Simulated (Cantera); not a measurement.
Source: NASA polynomial tables (part measured, part estimated), evaluated in Cantera. Values are per mole of reaction as written; species without (g) are pure solids or liquids, kept so even where they would boil at 1 bar.

6 CrN + 4 O₃(g) → 3 Cr₂O₃ + 3 N₂O(g)

```
T (K)  ΔH° (kJ)  ΔS° (J/K)  ΔG° (kJ)  log10 K
-----  --------  ---------  --------  -------
300     -3023.9     -279.8   -2939.9   511.88
675           …          …         …        …
825     -3022.4     -276.7   -2794.1   176.90
975     -3021.7     -275.9   -2752.6   147.47
1125          …          …         …        …
1275    -3019.3     -273.9   -2670.2   109.39
1425          …          …         …        …
1575    -3018.1     -273.0   -2588.2    85.84
```

Problem. Some entries are withheld; supply them.

Solution. 
- 675, ΔH° (kJ): -3023.1
- 675, ΔS° (J/K): -277.7
- 675, ΔG° (kJ): -2835.7
- 675, log10 K: 219.43
- 1125, ΔH° (kJ): -3020.7
- 1125, ΔS° (J/K): -275.0
- 1125, ΔG° (kJ): -2711.3
- 1125, log10 K: 125.89
- 1425, ΔH° (kJ): -3018.3
- 1425, ΔS° (J/K): -273.1
- 1425, ΔG° (kJ): -2629.1
- 1425, log10 K: 96.37
